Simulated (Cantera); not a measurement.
Standard-state values (1 bar) from the NASA 1993 polynomials, evaluated with Cantera. Values are per mole of reaction as written; species without (g) are pure solids or liquids, kept so even where they would boil at 1 bar.

2 K + O2(g) + 2 H(g) → 2 KOH

```tsv
T (K)	ΔH° (kJ)	ΔS° (J/K)	ΔG° (kJ)	log10 K	condensed phases
300	-1285.5	-406.1	-1163.6	202.60	K(s), KOH(s)
673	-1271.2	-383.7	-1013.0	78.62	K(l), KOH(s)
723	___	___	___	___	K(l), KOH(l)
773	-1250.9	-354.0	-977.3	66.04	K(l), KOH(l)
823	___	___	___	___	K(l), KOH(l)
873	___	___	___	___	K(l), KOH(l)
923	-1246.3	-348.6	-924.6	52.32	K(l), KOH(l)
```

Task: Some entries are withheld; supply them.

Result: 
- 723, ΔH° (kJ): -1252.5
- 723, ΔS° (J/K): -356.1
- 723, ΔG° (kJ): -995.0
- 723, log10 K: 71.88
- 823, ΔH° (kJ): -1249.3
- 823, ΔS° (J/K): -352.1
- 823, ΔG° (kJ): -959.6
- 823, log10 K: 60.90
- 873, ΔH° (kJ): -1247.8
- 873, ΔS° (J/K): -350.2
- 873, ΔG° (kJ): -942.0
- 873, log10 K: 56.36
